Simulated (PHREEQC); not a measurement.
PHREEQC input (ion-association model, phreeqc.dat):

```
SOLUTION 1
  temp 25
  units mmol/kgw
  pH 7 charge
  S(6) 0.4
  Ca 0.4
  F 0.18
  Na 0.18
  Br 19.4
  Mg 9.7
END
```

Output:

```
Initial solution 1.

-----------------------------Solution composition------------------------------

	Elements           Molality       Moles

	Br                1.940e-02   1.940e-02
	Ca                4.000e-04   4.000e-04
	F                 1.800e-04   1.800e-04
	Mg                9.700e-03   9.700e-03
	Na                1.800e-04   1.800e-04
	S(6)              4.000e-04   4.000e-04

----------------------------Description of solution----------------------------

                                       pH  =   6.797      Charge balance
                                       pe  =   4.000
    Specific Conductance (µS/cm,  25°C)  = 2193
                        Density (g/cm³)  =   0.99861
                               Volume (L)  =   1.00324
                        Activity of water  =   0.999
                 Ionic strength (mol/kgw)  =   3.015e-02
                       Mass of water (kg)  =   1.000e+00
                 Total alkalinity (eq/kg)  =  -6.462e-18
                       Temperature (°C)  =  25.00
                  Electrical balance (eq)  =  -2.173e-16
 Percent error, 100*(Cat-|An|)/(Cat+|An|)  =  -0.00
                               Iterations  =   4
                                  Total H  = 1.110124e+02
                                  Total O  = 5.550782e+01

----------------------------Distribution of species----------------------------

                                               Log       Log       Log    mole V
   Species          Molality    Activity  Molality  Activity     Gamma  cm³/mol

   H+              1.827e-07   1.596e-07    -6.738    -6.797    -0.059      0.00
   OH-             7.512e-08   6.337e-08    -7.124    -7.198    -0.074     -3.94
   H2O             5.551e+01   9.995e-01     1.744    -0.000     0.000     18.07
Br            1.940e-02
   Br-             1.940e-02   1.630e-02    -1.712    -1.788    -0.076     24.69
Ca            4.000e-04
   Ca+2            3.952e-04   2.119e-04    -3.403    -3.674    -0.271    -17.73
   CaSO4           4.775e-06   4.808e-06    -5.321    -5.318     0.003      7.50
   CaOH+           2.592e-10   2.202e-10    -9.586    -9.657    -0.071     (0)
   CaHSO4+         5.939e-12   5.045e-12   -11.226   -11.297    -0.071     (0)
F             1.800e-04
   F-              1.344e-04   1.134e-04    -3.872    -3.946    -0.074     -1.18
   MgF+            4.561e-05   3.877e-05    -4.341    -4.411    -0.070    -10.47
   HF              2.695e-08   2.714e-08    -7.569    -7.566     0.003     12.50
   NaF             9.932e-09   1.000e-08    -8.003    -8.000     0.003      7.26
   HF2-            1.389e-11   1.180e-11   -10.857   -10.928    -0.071     22.19
H(0)          3.583e-25
   H2              1.791e-25   1.804e-25   -24.747   -24.744     0.003     28.61
Mg            9.700e-03
   Mg+2            9.500e-03   5.177e-03    -2.022    -2.286    -0.264    -21.43
   MgSO4           1.538e-04   1.548e-04    -3.813    -3.810     0.003      5.84
   MgF+            4.561e-05   3.877e-05    -4.341    -4.411    -0.070    -10.47
   MgOH+           1.366e-07   1.177e-07    -6.865    -6.929    -0.065     (0)
Na            1.800e-04
   Na+             1.799e-04   1.533e-04    -3.745    -3.814    -0.069     -1.28
   NaSO4-          1.146e-07   9.803e-08    -6.941    -7.009    -0.068     14.99
   NaF             9.932e-09   1.000e-08    -8.003    -8.000     0.003      7.26
   NaOH            9.649e-22   9.717e-22   -21.016   -21.012     0.003     (0)
O(0)          0.000e+00
   O2              0.000e+00   0.000e+00   -42.896   -42.893     0.003     30.40
S(6)          4.000e-04
   SO4-2           2.413e-04   1.276e-04    -3.617    -3.894    -0.277     15.05
   MgSO4           1.538e-04   1.548e-04    -3.813    -3.810     0.003      5.84
   CaSO4           4.775e-06   4.808e-06    -5.321    -5.318     0.003      7.50
   NaSO4-          1.146e-07   9.803e-08    -6.941    -7.009    -0.068     14.99
   HSO4-           2.331e-09   1.980e-09    -8.632    -8.703    -0.071     40.41
   CaHSO4+         5.939e-12   5.045e-12   -11.226   -11.297    -0.071     (0)

------------------------------Saturation indices-------------------------------

  Phase               SI** log IAP   log K(298 K,   1 atm)

  Fluorite         -0.97    -11.56  -10.60  CaF2
  Gypsum           -2.99     -7.57   -4.58  CaSO4:2H2O
  H2(g)           -21.64    -24.74   -3.10  H2
  H2O(g)           -1.50     -0.00    1.50  H2O
  O2(g)           -40.00    -42.89   -2.89  O2

**For a gas, SI = log10(fugacity). Fugacity = pressure * phi / 1 atm.
  For ideal gases, phi = 1.
```

Precipitation was switched off in this run. Complexes and solids missing from the database can't appear. Rows of some solids may be left out of the saturation table. The pe isn't typed and stays at its default of 4, so the indices of metals, sulfur and redox gases mean little.
